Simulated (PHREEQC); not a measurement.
PHREEQC input (ion-association model, phreeqc.dat):

```
SOLUTION 1
  temp 82
  units mol/kgw
  pH 7 charge
  N(5) 0.1224
  Ca 0.0612
END
```

Output (species under 1e-08 mol/kgw left out):

```
Initial solution 1.

-----------------------------Solution composition------------------------------

	Elements           Molality       Moles

	Ca                6.120e-02   6.120e-02
	N(5)              1.224e-01   1.224e-01

----------------------------Description of solution----------------------------

                                       pH  =   6.246      Charge balance
                                       pe  =   4.000
    Specific Conductance (µS/cm,  82°C)  = 28678
                        Density (g/cm³)  =   0.97750
                               Volume (L)  =   1.03330
                        Activity of water  =   0.997
                 Ionic strength (mol/kgw)  =   1.836e-01
                       Mass of water (kg)  =   1.000e+00
                 Total alkalinity (eq/kg)  =  -4.943e-16
                       Temperature (°C)  =  82.00
                  Electrical balance (eq)  =  -1.893e-12
 Percent error, 100*(Cat-|An|)/(Cat+|An|)  =  -0.00
                               Iterations  =   4
                                  Total H  = 1.110124e+02
                                  Total O  = 5.587342e+01

----------------------------Distribution of species----------------------------

                                               Log       Log       Log    mole V
   Species          Molality    Activity  Molality  Activity     Gamma  cm³/mol

   H+              7.262e-07   5.681e-07    -6.139    -6.246    -0.107      0.00
   OH-             7.191e-07   4.940e-07    -6.143    -6.306    -0.163     -3.91
   H2O             5.551e+01   9.969e-01     1.744    -0.001     0.000     18.56
Ca            6.120e-02
   Ca+2            6.120e-02   1.766e-02    -1.213    -1.753    -0.540    -17.49
N(5)          1.224e-01
   NO3-            1.224e-01   8.250e-02    -0.912    -1.084    -0.171     32.69

------------------------------Saturation indices-------------------------------

  Phase               SI** log IAP   log K(355 K,   1 atm)

  H2(g)           -20.72    -23.85   -3.13  H2
  H2O(g)           -0.30     -0.00    0.30  H2O
  O2(g)           -26.14    -29.24   -3.11  O2

**For a gas, SI = log10(fugacity). Fugacity = pressure * phi / 1 atm.
  For ideal gases, phi = 1.
```

This is a speciation only: nothing precipitates in the calculation. At this temperature some constants are extrapolated from 25 °C, and those without enthalpy data are left unchanged. Rows of some solids may be left out of the saturation table. The pe isn't typed and stays at its default of 4, so the indices of metals, sulfur and redox gases mean little. Solids whose constants lack an enthalpy keep their 25 °C log K in the table.
